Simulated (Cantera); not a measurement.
A freely propagating, adiabatic, planar premixed flame of CH4 : H2 : O2 : N2 = 1 : 0.25 : 1.52 : 5.71 (molar parts), unburnt at 575 K and 0.780 bar; mixture-averaged transport, grid criteria slope 0.08 and curve 0.16, no radiation.

Computed with Cantera and GRI-Mech 3.0 (53 species, 325 reactions). Burning velocities carry a grid error of a few per cent, more on coarse grids.

x: mole fraction of selected species; z is measured from the peak of heat release.

```csv
z (mm),T (K),u (m/s),x CH4,x H2,x O2,x CH2O,x CO2,x H2O2
-1.56,575,0.915,0.118,0.0310,0.179,7.70e-8,1.08e-7,<1e-8
-1.04,579,0.924,0.117,0.0341,0.178,2.36e-6,3.63e-6,1.60e-7
-0.782,594,0.952,0.116,0.0379,0.177,1.53e-5,2.55e-5,8.02e-7
-0.521,687,1.11,0.108,0.0452,0.170,0.000148,0.000315,4.33e-6
-0.261,1122,1.85,0.0754,0.0568,0.132,0.000868,0.00356,9.64e-6
-0.130,___,2.52,___,0.0628,___,___,___,___
0,1856,3.14,0.0130,0.0653,0.0419,0.000590,0.0168,1.43e-6
0.130,2030,3.45,0.00209,0.0631,0.0145,0.000177,0.0248,3.15e-7
0.261,2085,3.54,0.000277,0.0612,0.00460,3.66e-5,0.0310,8.14e-8
0.521,2109,3.57,7.31e-6,0.0613,0.000814,1.37e-6,0.0373,3.93e-8
1.04,2123,3.59,___,0.0624,___,1.02e-8,0.0402,___
2.08,2139,3.61,<1e-8,0.0628,0.000256,<1e-8,0.0404,2.34e-8
4.17,2158,3.64,<1e-8,0.0631,0.000148,<1e-8,0.0402,1.54e-8
```

Task: What belongs in the gaps?

Result: 
- -0.130, T (K): 1509
- -0.130, x CH4: 0.0426
- -0.130, x O2: 0.0886
- -0.130, x CH2O: 0.00106
- -0.130, x CO2: 0.00881
- -0.130, x H2O2: 4.86e-6
- 1.04, x CH4: 3.86e-8
- 1.04, x O2: 0.000371
- 1.04, x H2O2: 3.06e-8
